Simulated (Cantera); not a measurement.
Cantera run:

```python
import numpy as np
import cantera as ct

gas_names = """
    C CN CO CO2 C2 CCN CNC C2N2 C2O C3 C3O2 C4 C4N2 C5 N NCO NO NO2 NO3 N2 N2O O O2 O3 Si SiC SiC2 SiN
    SiO SiO2 Si2 Si2C Si2N Si3
""".split()
cond_names = """
    C(gr) Si(cr) Si(L) SiC(b) SiO2(Lqz) SiO2(hqz) SiO2(L) Si2N2O(s) Si3N4(a)
""".split()


# ... load() reads the species with a 1 bar reference pressure and builds the phases ...
atoms = {
    'Si3N4': {'Si': 3, 'N': 4},
    'CO2': {'C': 1, 'O': 2},
    'N2': {'N': 2},
}
top_T = {'C(gr)': 4500, 'SiC(b)': 3050, 'Si2N2O(s)': 2100, 'Si3N4(a)': 2400}  # K; cautious upper limits of use, not melting points


# ... equilibrate(T, P, feed) seeds the gas with the atoms and calls Mixture.equilibrate('TP', solver="vcs", rtol=1e-11, max_steps=5000) ...
results = []
feed = {'Si3N4': 1, 'CO2': 0.073, 'N2': 74}  # mol
for P in [0.1, 0.6, 3.6, 22, 130, 770, 4600, 28000, 170000, 1000000]:
    for T in [1148, 1248, 1348, 1448, 1548, 1648, 1748, 1848, 1948, 2048, 2148]:
        mix = equilibrate(T, P, feed)
        results.append((T, P, feed, dict(zip(mix.species_names, mix.species_moles))))

for T, P, feed, n in results:
    print(f"{T:7g} {P:10.4g}  " + (" + ".join(c for c in cond_names if n.get(c, 0) > 1e-12) or "gas only"))
```

Result:

```
   1148        0.1  SiC(b) + Si2N2O(s) + Si3N4(a)
   1248        0.1  SiC(b) + Si2N2O(s) + Si3N4(a)
   1348        0.1  Si(cr) + SiC(b)
   1448        0.1  Si(cr) + SiC(b)
   1548        0.1  Si(cr) + SiC(b)
   1648        0.1  gas only
   1748        0.1  gas only
   1848        0.1  gas only
   1948        0.1  gas only
   2048        0.1  gas only
   2148        0.1  gas only
   1148        0.6  SiC(b) + Si2N2O(s) + Si3N4(a)
   1248        0.6  SiC(b) + Si2N2O(s) + Si3N4(a)
   1348        0.6  SiC(b) + Si2N2O(s) + Si3N4(a)
   1448        0.6  Si(cr) + SiC(b)
   1548        0.6  Si(cr) + SiC(b)
   1648        0.6  SiC(b)
   1748        0.6  gas only
   1848        0.6  gas only
   1948        0.6  gas only
   2048        0.6  gas only
   2148        0.6  gas only
   1148        3.6  SiC(b) + Si2N2O(s) + Si3N4(a)
   1248        3.6  SiC(b) + Si2N2O(s) + Si3N4(a)
   1348        3.6  SiC(b) + Si2N2O(s) + Si3N4(a)
   1448        3.6  SiC(b) + Si3N4(a)
   1548        3.6  Si(cr) + SiC(b)
   1648        3.6  Si(cr) + SiC(b)
   1748        3.6  SiC(b)
   1848        3.6  gas only
   1948        3.6  gas only
   2048        3.6  gas only
   2148        3.6  gas only
   1148         22  C(gr) + Si2N2O(s) + Si3N4(a)
   1248         22  SiC(b) + Si2N2O(s) + Si3N4(a)
   1348         22  SiC(b) + Si2N2O(s) + Si3N4(a)
   1448         22  SiC(b) + Si2N2O(s) + Si3N4(a)
   1548         22  SiC(b) + Si3N4(a)
   1648         22  Si(cr) + SiC(b)
   1748         22  Si(L) + SiC(b)
   1848         22  Si(L) + SiC(b)
   1948         22  gas only
   2048         22  gas only
   2148         22  gas only
   1148        130  C(gr) + Si2N2O(s) + Si3N4(a)
   1248        130  C(gr) + Si2N2O(s) + Si3N4(a)
   1348        130  SiC(b) + Si2N2O(s) + Si3N4(a)
   1448        130  SiC(b) + Si2N2O(s) + Si3N4(a)
   1548        130  SiC(b) + Si2N2O(s) + Si3N4(a)
   1648        130  SiC(b) + Si3N4(a)
   1748        130  Si(L) + SiC(b)
   1848        130  Si(L) + SiC(b)
   1948        130  Si(L) + SiC(b)
   2048        130  gas only
   2148        130  gas only
   1148        770  C(gr) + Si2N2O(s) + Si3N4(a)
   1248        770  C(gr) + Si2N2O(s) + Si3N4(a)
   1348        770  C(gr) + Si2N2O(s) + Si3N4(a)
   1448        770  SiC(b) + Si2N2O(s) + Si3N4(a)
   1548        770  SiC(b) + Si2N2O(s) + Si3N4(a)
   1648        770  Si3N4(a)
   1748        770  SiC(b) + Si3N4(a)
   1848        770  Si(L) + SiC(b)
   1948        770  Si(L) + SiC(b)
   2048        770  Si(L) + SiC(b)
   2148        770  Si(L)
   1148       4600  C(gr) + Si2N2O(s) + Si3N4(a)
   1248       4600  C(gr) + Si2N2O(s) + Si3N4(a)
   1348       4600  C(gr) + Si2N2O(s) + Si3N4(a)
   1448       4600  C(gr) + Si2N2O(s) + Si3N4(a)
   1548       4600  SiC(b) + Si2N2O(s) + Si3N4(a)
   1648       4600  Si2N2O(s) + Si3N4(a)
   1748       4600  Si3N4(a)
   1848       4600  SiC(b) + Si3N4(a)
   1948       4600  Si(L) + SiC(b)
   2048       4600  Si(L) + SiC(b)
   2148       4600  Si(L)
   1148    2.8e+04  C(gr) + Si2N2O(s) + Si3N4(a)
   1248    2.8e+04  C(gr) + Si2N2O(s) + Si3N4(a)
   1348    2.8e+04  C(gr) + Si2N2O(s) + Si3N4(a)
   1448    2.8e+04  C(gr) + Si2N2O(s) + Si3N4(a)
   1548    2.8e+04  C(gr) + Si2N2O(s) + Si3N4(a)
   1648    2.8e+04  Si2N2O(s) + Si3N4(a)
   1748    2.8e+04  Si2N2O(s) + Si3N4(a)
   1848    2.8e+04  Si3N4(a)
   1948    2.8e+04  Si3N4(a)
   2048    2.8e+04  Si(L) + SiC(b)
   2148    2.8e+04  Si(L) + SiC(b)
   1148    1.7e+05  C(gr) + Si2N2O(s) + Si3N4(a)
   1248    1.7e+05  C(gr) + Si2N2O(s) + Si3N4(a)
   1348    1.7e+05  C(gr) + Si2N2O(s) + Si3N4(a)
   1448    1.7e+05  C(gr) + Si2N2O(s) + Si3N4(a)
   1548    1.7e+05  C(gr) + Si2N2O(s) + Si3N4(a)
   1648    1.7e+05  C(gr) + Si2N2O(s) + Si3N4(a)
   1748    1.7e+05  Si2N2O(s) + Si3N4(a)
   1848    1.7e+05  Si2N2O(s) + Si3N4(a)
   1948    1.7e+05  Si2N2O(s) + Si3N4(a)
   2048    1.7e+05  Si3N4(a)
   2148    1.7e+05  Si3N4(a)
   1148      1e+06  C(gr) + Si2N2O(s) + Si3N4(a)
   1248      1e+06  C(gr) + Si2N2O(s) + Si3N4(a)
   1348      1e+06  C(gr) + Si2N2O(s) + Si3N4(a)
   1448      1e+06  C(gr) + Si2N2O(s) + Si3N4(a)
   1548      1e+06  C(gr) + Si2N2O(s) + Si3N4(a)
   1648      1e+06  C(gr) + Si2N2O(s) + Si3N4(a)
   1748      1e+06  C(gr) + Si2N2O(s) + Si3N4(a)
   1848      1e+06  Si2N2O(s) + Si3N4(a)
   1948      1e+06  Si2N2O(s) + Si3N4(a)
   2048      1e+06  Si2N2O(s) + Si3N4(a)
   2148      1e+06  Si3N4(a)
```

Method: chemical equilibrium by Gibbs-energy minimisation in Cantera with the NASA 1993 tables (ideal gas, pure condensed phases). Mutual solubility and eutectic melting of coexisting phases are not modelled.
